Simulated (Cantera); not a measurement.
A Cantera script and what it prints.

```python
import numpy as np
import cantera as ct

gas_names = """
    O2 N2
""".split()
cond_names = """
    Cr(cr) CrN(s) Cr2N(s) Cr2O3(s)
""".split()


# ... load() reads the species with a 1 bar reference pressure and builds the phases ...
species = {s.name: s for s in load("nasa_gas.yaml", gas_names) + load("nasa_condensed.yaml", cond_names)}
T = 1175
g = {n: (s.thermo.h(T) - T * s.thermo.s(T)) / (ct.gas_constant * T * np.log(10)) for n, s in species.items()}
valid = cond_names  # the entries whose range holds T


def stable(la, lb):
    # potentials (over RT ln 10) of the two non-metals from log10 p(O2) and log10 p(N2) in bar
    mu = {}
    mu["O"] = (g["O2"] + la) / 2
    mu["N"] = (g["N2"] + lb) / 2
    cost = {}
    for n in valid:
        c = species[n].composition
        cost[n] = (g[n] - sum(c.get(e, 0) * m for e, m in mu.items())) / c["Cr"]
    return min(cost, key=cost.get)


results = []
for lb in [0, -1.3, -2.6, -3.9, -5.2, -6.5, -7.8, -9.2, -10.5, -11.8, -13.1, -14.4, -15.7, -17]:
    row = [stable(la, lb) for la in [-29, -27.3, -25.6, -23.9, -22.2, -20.5, -18.8, -17.1, -15.4, -13.6, -11.9, -10.2, -8.5, -6.8, -5.1, -3.4, -1.7, 0]]
    results.append(row)
    print(f"{lb:6.1f}  " + " ".join(f"{valid.index(n):x}" for n in row))
print("key: " + ", ".join(f"{i:x} {n}" for i, n in enumerate(valid)))
```

Result:

```
   0.0  1 1 1 1 3 3 3 3 3 3 3 3 3 3 3 3 3 3
  -1.3  2 2 2 2 3 3 3 3 3 3 3 3 3 3 3 3 3 3
  -2.6  2 2 2 3 3 3 3 3 3 3 3 3 3 3 3 3 3 3
  -3.9  0 0 0 3 3 3 3 3 3 3 3 3 3 3 3 3 3 3
  -5.2  0 0 0 3 3 3 3 3 3 3 3 3 3 3 3 3 3 3
  -6.5  0 0 0 3 3 3 3 3 3 3 3 3 3 3 3 3 3 3
  -7.8  0 0 0 3 3 3 3 3 3 3 3 3 3 3 3 3 3 3
  -9.2  0 0 0 3 3 3 3 3 3 3 3 3 3 3 3 3 3 3
 -10.5  0 0 0 3 3 3 3 3 3 3 3 3 3 3 3 3 3 3
 -11.8  0 0 0 3 3 3 3 3 3 3 3 3 3 3 3 3 3 3
 -13.1  0 0 0 3 3 3 3 3 3 3 3 3 3 3 3 3 3 3
 -14.4  0 0 0 3 3 3 3 3 3 3 3 3 3 3 3 3 3 3
 -15.7  0 0 0 3 3 3 3 3 3 3 3 3 3 3 3 3 3 3
 -17.0  0 0 0 3 3 3 3 3 3 3 3 3 3 3 3 3 3 3
key: 0 Cr(cr), 1 CrN(s), 2 Cr2N(s), 3 Cr2O3(s)
```

Cantera with NASA thermochemical tables; ideal gases at 1 bar, condensed phases pure.
